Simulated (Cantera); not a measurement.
# Adiabatic ignition

An adiabatic, constant-volume homogeneous reactor starts with CH4 : H2 : O2 : N2 : CO2 = 1 : 0.16 : 5.62 : 21.1 : 0.032 (molar parts), equivalence ratio 0.37, at 975 K and 5.00 bar.

Cantera simulation using GRI-Mech 3.0 (53 species, 325 reactions); the numbers are that mechanism's predictions, not measurements. Below about 1000 K GRI-Mech 3.0 lacks low-temperature oxidation paths.

```
t (s)     T (K)  P (bar)   x CH4     x H2   x O2    x H2O2  x C2H2    x CH2O       x O
--------  -----  -------  ------  -------  -----  --------  ------  --------  --------
9.00e-6     975     5.00  0.0358  0.00573  0.201    <1e-12  <1e-12    <1e-12    <1e-12
4.18e-5     975     5.00  0.0358  0.00573  0.201  1.17e-12  <1e-12  6.84e-12    <1e-12
0.000194    975     5.00  0.0358  0.00573  0.201  2.73e-11  <1e-12  1.34e-10  1.06e-12
0.000900    975     5.00  0.0358  0.00573  0.201  7.17e-10  <1e-12   2.03e-9  2.51e-12
0.00418     975     5.00  0.0358  0.00573  0.201   1.76e-8  <1e-12   2.68e-8  7.07e-12
0.0194      975     5.00  0.0358  0.00573  0.201   1.17e-6  <1e-12   5.58e-6  3.14e-10
0.0900     2030     10.4  <1e-12  2.43e-5  0.127   1.81e-7  <1e-12    <1e-12   9.30e-5
0.418      2023     10.3  <1e-12  2.33e-5  0.126   1.76e-7  <1e-12    <1e-12   8.80e-5
1.94       2013     10.3  <1e-12  2.19e-5  0.124   1.69e-7  <1e-12    <1e-12   8.18e-5
9.00       2013     10.3  <1e-12  2.18e-5  0.124   1.69e-7  <1e-12    <1e-12   8.14e-5
```
x: mole fraction; the columns are a selection and need not sum to one.

```json
{
 "time_of_steepest_temperature_rise": "57.5 ms",
 "temperature at 9.00 s": "2013 K",
 "equilibrium_temperature": "2013 K",
 "x(CH4) at 9.00 s": "<1e-12 (gas-phase equilibrium <1e-12)",
 "x(H2) at 9.00 s": "2.18e-5 (gas-phase equilibrium 2.18e-5)",
 "x(O2) at 9.00 s": "0.124 (gas-phase equilibrium 0.124)"
}
```
